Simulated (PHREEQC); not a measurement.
PHREEQC input (ion-association model, wateq4f.dat):

```
SOLUTION 1
  temp 7.7
  units mol/kgw
  pH 7 charge
  Cl 0.21
  S(6) 0.0767
  Al 0.05
  Ni 0.0017
  C(4) 1 CO2(g) -3.4
END
```

Output (species under 1e-12 mol/kgw left out):

```
Initial solution 1.

-----------------------------Solution composition------------------------------

	Elements           Molality       Moles

	Al                5.000e-02   5.000e-02
	C(4)              2.139e-05   2.139e-05  Equilibrium with CO2(g)
	Cl                2.100e-01   2.100e-01
	Ni                1.700e-03   1.700e-03
	S(6)              7.670e-02   7.670e-02

----------------------------Description of solution----------------------------

                                       pH  =   0.870      Charge balance
                                       pe  =   4.000
                        Activity of water  =   0.992
                 Ionic strength (mol/kgw)  =   3.529e-01
                       Mass of water (kg)  =   1.000e+00
                 Total alkalinity (eq/kg)  =  -2.100e-01
                       Total CO2 (mol/kg)  =   2.139e-05
                       Temperature (°C)  =   7.70
                  Electrical balance (eq)  =   1.537e-11
 Percent error, 100*(Cat-|An|)/(Cat+|An|)  =   0.00
                               Iterations  =  13
                                  Total H  = 1.112224e+02
                                  Total O  = 5.581306e+01

----------------------------Distribution of species----------------------------

                                               Log       Log       Log    mole V
   Species          Molality    Activity  Molality  Activity     Gamma  cm³/mol

   H+              1.729e-01   1.350e-01    -0.762    -0.870    -0.107      0.00
   H2O             5.551e+01   9.918e-01     1.744    -0.004     0.000     18.02
Al            5.000e-02
   AlSO4+          2.438e-02   1.696e-02    -1.613    -1.771    -0.158     (0)
   Al+3            2.307e-02   2.486e-03    -1.637    -2.604    -0.967     (0)
   Al(SO4)2-       1.937e-03   1.348e-03    -2.713    -2.870    -0.158     (0)
   AlHSO4+2        6.153e-04   1.818e-04    -3.211    -3.740    -0.530     (0)
   AlOH+2          2.126e-07   5.638e-08    -6.672    -7.249    -0.576     (0)
C(4)          2.139e-05
   CO2             2.139e-05   2.320e-05    -4.670    -4.635     0.035     (0)
   HCO3-           7.744e-11   5.557e-11   -10.111   -10.255    -0.144     (0)
   NiHCO3+         3.969e-12   2.926e-12   -11.401   -11.534    -0.132     (0)
Cl            2.100e-01
   Cl-             2.097e-01   1.416e-01    -0.678    -0.849    -0.170     (0)
   NiCl+           1.841e-04   1.357e-04    -3.735    -3.867    -0.132     (0)
   NiCl2           6.434e-05   6.979e-05    -4.192    -4.156     0.035     (0)
Ni            1.700e-03
   Ni+2            1.291e-03   3.815e-04    -2.889    -3.419    -0.530     (0)
   NiCl+           1.841e-04   1.357e-04    -3.735    -3.867    -0.132     (0)
   NiSO4           1.603e-04   1.738e-04    -3.795    -3.760     0.035     (0)
   NiCl2           6.434e-05   6.979e-05    -4.192    -4.156     0.035     (0)
   Ni(SO4)2-2      1.013e-07   2.992e-08    -6.994    -7.524    -0.530     (0)
   NiHCO3+         3.969e-12   2.926e-12   -11.401   -11.534    -0.132     (0)
S(6)          7.670e-02
   HSO4-           3.644e-02   2.535e-02    -1.438    -1.596    -0.158     (0)
   AlSO4+          2.438e-02   1.696e-02    -1.613    -1.771    -0.158     (0)
   SO4-2           1.123e-02   2.737e-03    -1.949    -2.563    -0.613     (0)
   Al(SO4)2-       1.937e-03   1.348e-03    -2.713    -2.870    -0.158     (0)
   AlHSO4+2        6.153e-04   1.818e-04    -3.211    -3.740    -0.530     (0)
   NiSO4           1.603e-04   1.738e-04    -3.795    -3.760     0.035     (0)
   Ni(SO4)2-2      1.013e-07   2.992e-08    -6.994    -7.524    -0.530     (0)

------------------------------Saturation indices-------------------------------

  Phase               SI** log IAP   log K(280 K,   1 atm)

  Al(OH)3(a)      -12.00     -0.01   12.00  Al(OH)3
  Basaluminite    -27.02     -4.32   22.70  Al4(OH)10SO4
  Boehmite         -9.86     -0.00    9.86  AlOOH
  Bunsenite       -15.21     -1.68   13.53  NiO
  CO2(g)           -3.40     -4.63   -1.23  CO2
  Diaspore         -8.00     -0.00    7.99  AlOOH
  Gibbsite         -9.15     -0.01    9.14  Al(OH)3
  H2(g)            -9.74    -12.81   -3.07  H2
  H2O(g)           -1.99     -0.00    1.99  H2O
  Jurbanite        -1.07     -4.30   -3.23  AlOHSO4
  Morenosite       -3.51     -6.01   -2.49  NiSO4:7H2O
  Ni(OH)2         -11.11     -1.69    9.43  Ni(OH)2
  Ni4(OH)6SO4     -43.04    -11.04   32.00  Ni4(OH)6SO4
  O2(g)           -69.95    -72.69   -2.74  O2
  Retgersite       -3.91     -6.00   -2.09  NiSO4:6H2O

**For a gas, SI = log10(fugacity). Fugacity = pressure * phi / 1 atm.
  For ideal gases, phi = 1.
```

No solid was allowed to form. Away from 25 °C the constants follow the database's enthalpies or fits; those with neither stay at their 25 °C values. Rows of some solids may be left out of the saturation table. The pe isn't typed and stays at its default of 4, so the indices of metals, sulfur and redox gases mean little. Solids whose constants lack an enthalpy keep their 25 °C log K in the table.
